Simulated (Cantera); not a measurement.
A perfectly stirred reactor is fed with C2H6 : O2 : N2 = 0.0025 : 0.0032 : 1 (molar parts), at 4.24 atm; it is held at 1575 K, and followed from long to short residence time.

Computed with Cantera and GRI-Mech 3.0 (53 species, 325 reactions).

x: mole fraction; the columns are a selection and need not sum to one.

```tsv
τ (s)	x C2H6	x O2	x H2O	x NO2	x CH3	x HO2	x O
3.3	7.55e-7	2.14e-5	0.00265	3.17e-12	5.06e-6	2.55e-9	8.91e-10
0.99	2.07e-6	5.62e-5	0.00278	6.61e-12	8.28e-6	7.03e-9	2.71e-9
0.30	5.11e-6	0.000121	0.00283	1.33e-11	1.28e-5	1.78e-8	7.99e-9
0.090	(withheld)	(withheld)	0.00279	2.70e-11	(withheld)	(withheld)	(withheld)
0.027	2.35e-5	0.000373	0.00267	5.44e-11	2.64e-5	9.93e-8	6.50e-8
0.0081	4.47e-5	0.000585	0.00247	1.06e-10	3.55e-5	2.17e-7	1.80e-7
0.0024	(withheld)	(withheld)	(withheld)	1.82e-10	(withheld)	(withheld)	(withheld)
0.00074	0.000175	0.00142	0.00164	2.25e-10	6.74e-5	8.39e-7	1.08e-6
```

**Question.** Some entries are withheld; supply them.

**Answer.** 
- 0.090, x C2H6: 1.15e-5
- 0.090, x O2: 0.000224
- 0.090, x CH3: 1.89e-5
- 0.090, x HO2: 4.29e-8
- 0.090, x O: 2.31e-8
- 0.0024, x C2H6: 8.51e-5
- 0.0024, x O2: 0.000905
- 0.0024, x H2O: 0.00214
- 0.0024, x CH3: 4.78e-5
- 0.0024, x HO2: 4.46e-7
- 0.0024, x O: 4.81e-7
